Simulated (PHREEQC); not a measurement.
Part of a PHREEQC output (ion-association model, wateq4f.dat) (species under 1e-09 mol/kgw left out):

```
Initial solution 1.

-----------------------------Solution composition------------------------------

	Elements           Molality       Moles

	Br                2.100e-02   2.100e-02
	Ca                1.100e-04   1.100e-04
	Cl                7.100e-05   7.100e-05
	K                 3.900e-02   3.900e-02
	N(-3)             2.601e-01   2.601e-01
	P                 1.300e-02   1.300e-02
	S(6)              1.301e-01   1.301e-01

----------------------------Description of solution----------------------------

                                       pH  =   6.106      Charge balance
                                       pe  =   4.000
                        Activity of water  =   0.993
                 Ionic strength (mol/kgw)  =   3.231e-01
                       Mass of water (kg)  =   1.000e+00
                 Total alkalinity (eq/kg)  =   5.000e-03
                       Temperature (°C)  =  72.00
                  Electrical balance (eq)  =   1.110e-16
 Percent error, 100*(Cat-|An|)/(Cat+|An|)  =   0.00
                               Iterations  =   9
                                  Total H  = 1.120737e+02
                                  Total O  = 5.607866e+01

----------------------------Distribution of species----------------------------

                                               Log       Log       Log    mole V
   Species          Molality    Activity  Molality  Activity     Gamma  cm³/mol

   H+              1.025e-06   7.830e-07    -5.989    -6.106    -0.117      0.00
   OH-             3.338e-07   2.151e-07    -6.476    -6.667    -0.191     (0)
   H2O             5.551e+01   9.930e-01     1.744    -0.003     0.000     18.45
Br            2.100e-02
   Br-             2.100e-02   1.491e-02    -1.678    -1.827    -0.149     (0)
Ca            1.100e-04
   CaSO4           5.055e-05   5.446e-05    -4.296    -4.264     0.032     (0)
   Ca+2            4.473e-05   1.129e-05    -4.349    -4.947    -0.598     (0)
   CaHPO4          8.402e-06   9.051e-06    -5.076    -5.043     0.032     (0)
   CaH2PO4+        6.228e-06   4.342e-06    -5.206    -5.362    -0.157     (0)
   CaPO4-          8.434e-08   5.879e-08    -7.074    -7.231    -0.157     (0)
Cl            7.100e-05
   Cl-             7.100e-05   4.627e-05    -4.149    -4.335    -0.186     (0)
K             3.900e-02
   K+              3.191e-02   2.080e-02    -1.496    -1.682    -0.186     (0)
   KSO4-           7.046e-03   4.911e-03    -2.152    -2.309    -0.157     (0)
   KHPO4-          3.986e-05   2.778e-05    -4.399    -4.556    -0.157     (0)
N(-3)         2.601e-01
   NH4+            2.116e-01   1.502e-01    -0.675    -0.823    -0.149     (0)
   NH4SO4-         4.659e-02   3.202e-02    -1.332    -1.495    -0.163     (0)
   NH3             1.889e-03   1.889e-03    -2.724    -2.724     0.000     (0)
P             1.300e-02
   H2PO4-          9.874e-03   6.883e-03    -2.006    -2.162    -0.157     (0)
   HPO4-2          3.070e-03   6.852e-04    -2.513    -3.164    -0.651     (0)
   KHPO4-          3.986e-05   2.778e-05    -4.399    -4.556    -0.157     (0)
   CaHPO4          8.402e-06   9.051e-06    -5.076    -5.043     0.032     (0)
   CaH2PO4+        6.228e-06   4.342e-06    -5.206    -5.362    -0.157     (0)
   H3PO4           1.195e-06   1.287e-06    -5.923    -5.890     0.032     (0)
   CaPO4-          8.434e-08   5.879e-08    -7.074    -7.231    -0.157     (0)
   PO4-3           2.594e-08   8.879e-10    -7.586    -9.052    -1.466     (0)
S(6)          1.301e-01
   SO4-2           7.641e-02   1.655e-02    -1.117    -1.781    -0.664     (0)
   NH4SO4-         4.659e-02   3.202e-02    -1.332    -1.495    -0.163     (0)
   KSO4-           7.046e-03   4.911e-03    -2.152    -2.309    -0.157     (0)
   CaSO4           5.055e-05   5.446e-05    -4.296    -4.264     0.032     (0)
   HSO4-           6.109e-06   4.119e-06    -5.214    -5.385    -0.171     (0)

------------------------------Saturation indices-------------------------------

  Phase               SI** log IAP   log K(345 K,   1 atm)

  Gypsum           -2.03     -6.73   -4.70  CaSO4:2H2O
  H2(g)           -20.21    -23.54   -3.33  H2
  H2O(g)           -0.46     -0.00    0.46  H2O
  Hydroxyapatite   -2.78     -9.81   -7.03  Ca5(PO4)3OH
  NH3(g)           -3.68     -2.72    0.95  NH3
  O2(g)           -29.11    -32.21   -3.09  O2
  Portlandite     -12.45      7.26   19.71  Ca(OH)2

**For a gas, SI = log10(fugacity). Fugacity = pressure * phi / 1 atm.
  For ideal gases, phi = 1.
```

### Question
What share of the Ca does its main species hold, and what mean charge does dissolved Ca carry?

### Answer
CaSO4 holds 46 % of the Ca; over all its species the charge per Ca is 0.87.

This is a speciation only: nothing precipitates in the calculation. H3PO4, which wateq4f.dat lacks, is added to it with the constant of phreeqc.dat. Constants without temperature data keep their 25 °C values here. Rows of some solids may be left out of the saturation table. The pe isn't typed and stays at its default of 4, so the indices of metals, sulfur and redox gases mean little. Solids whose constants lack an enthalpy keep their 25 °C log K in the table.
